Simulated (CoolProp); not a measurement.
CHF3 (R23) at 330.75 K and 0.655 MPa flows at 2.3 m/s in a round tube of 2 mm bore and 15 µm roughness, fully developed (64/Re and Nu = 3.66 if laminar; Colebrook and Gnielinski if turbulent). Each further row changes one setting.

Computed with CoolProp (reference Helmholtz-energy equation of state, Penoncello 2003).

| case | Reynolds number | Darcy friction factor | pressure drop (Pa/m) | heat-transfer coefficient (W/(m² K)) | mass flow (kg/h) |
|---|---|---|---|---|---|
| as stated | 4830 | 0.0453 | 1040 | 163 | 0.450 |
| velocity 4.6 m/s | 9660 | 0.0407 | 3720 | 329 | 0.899 |
| diameter 4 mm | 9660 | 0.0363 | 415 | 146 | 1.80 |

Viscosity comes from a separate model (Shan 2000). Thermal conductivity comes from a separate model (Shan 2000).
